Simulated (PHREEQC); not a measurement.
Part of a PHREEQC output (ion-association model, phreeqc.dat) (species under 1e-09 mol/kgw left out):

```
Initial solution 1.

-----------------------------Solution composition------------------------------

	Elements           Molality       Moles

	Fe(2)             2.500e-03   2.500e-03
	S(6)              4.650e-02   4.650e-02
	Zn                4.400e-02   4.400e-02

----------------------------Description of solution----------------------------

                                       pH  =   5.621      Charge balance
                                       pe  =   4.000
    Specific Conductance (µS/cm,  25°C)  = 4388
                        Density (g/cm³)  =   1.00443
                               Volume (L)  =   1.00304
                        Activity of water  =   0.999
                 Ionic strength (mol/kgw)  =   1.020e-01
                       Mass of water (kg)  =   1.000e+00
                 Total alkalinity (eq/kg)  =   1.208e-15
                       Temperature (°C)  =  25.00
                  Electrical balance (eq)  =  -2.830e-12
 Percent error, 100*(Cat-|An|)/(Cat+|An|)  =  -0.00
                               Iterations  =  11
                                  Total H  = 1.110124e+02
                                  Total O  = 5.569222e+01

----------------------------Distribution of species----------------------------

                                               Log       Log       Log    mole V
   Species          Molality    Activity  Molality  Activity     Gamma  cm³/mol

   H+              2.903e-06   2.394e-06    -5.537    -5.621    -0.084      0.00
   OH-             5.556e-09   4.223e-09    -8.255    -8.374    -0.119     -3.73
   H2O             5.551e+01   9.988e-01     1.744    -0.001     0.000     18.07
Fe(2)         2.500e-03
   Fe+2            1.590e-03   6.331e-04    -2.799    -3.199    -0.400    -21.46
   FeSO4           9.101e-04   9.318e-04    -3.041    -3.031     0.010     18.97
   FeOH+           1.068e-07   8.353e-08    -6.971    -7.078    -0.107     (0)
   FeHSO4+         1.880e-08   1.466e-08    -7.726    -7.834    -0.108     (0)
S(6)          4.650e-02
   SO4-2           2.235e-02   8.276e-03    -1.651    -2.082    -0.431     15.60
   ZnSO4           1.694e-02   1.734e-02    -1.771    -1.761     0.010     21.71
   Zn(SO4)2-2      3.150e-03   1.166e-03    -2.502    -2.933    -0.431    -11.30
   FeSO4           9.101e-04   9.318e-04    -3.041    -3.031     0.010     18.97
   HSO4-           2.469e-06   1.926e-06    -5.607    -5.715    -0.108     40.54
   FeHSO4+         1.880e-08   1.466e-08    -7.726    -7.834    -0.108     (0)
Zn            4.400e-02
   Zn+2            2.391e-02   8.937e-03    -1.621    -2.049    -0.427    -24.68
   ZnSO4           1.694e-02   1.734e-02    -1.771    -1.761     0.010     21.71
   Zn(SO4)2-2      3.150e-03   1.166e-03    -2.502    -2.933    -0.431    -11.30
   ZnOH+           5.241e-06   4.088e-06    -5.281    -5.388    -0.108     (0)
   Zn(OH)2         1.913e-08   1.959e-08    -7.718    -7.708     0.010     (0)

------------------------------Saturation indices-------------------------------

  Phase               SI** log IAP   log K(298 K,   1 atm)

  H2(g)           -19.29    -22.39   -3.10  H2
  H2O(g)           -1.50     -0.00    1.50  H2O
  Melanterite      -3.07     -5.28   -2.21  FeSO4:7H2O
  O2(g)           -44.71    -47.60   -2.89  O2
  Zn(OH)2(e)       -2.31      9.19   11.50  Zn(OH)2

**For a gas, SI = log10(fugacity). Fugacity = pressure * phi / 1 atm.
  For ideal gases, phi = 1.
```

Task: What share of the Zn does its main species hold, and what mean charge does dissolved Zn carry?

Result: Zn+2 holds 54 % of the Zn; over all its species the charge per Zn is 0.94.

No solid was allowed to form. Species that the database lacks are ignored. Rows of some solids may be left out of the saturation table. The pe isn't typed and stays at its default of 4, so the indices of metals, sulfur and redox gases mean little. The printed conductance leaves out ions that have no diffusion coefficient in the database.
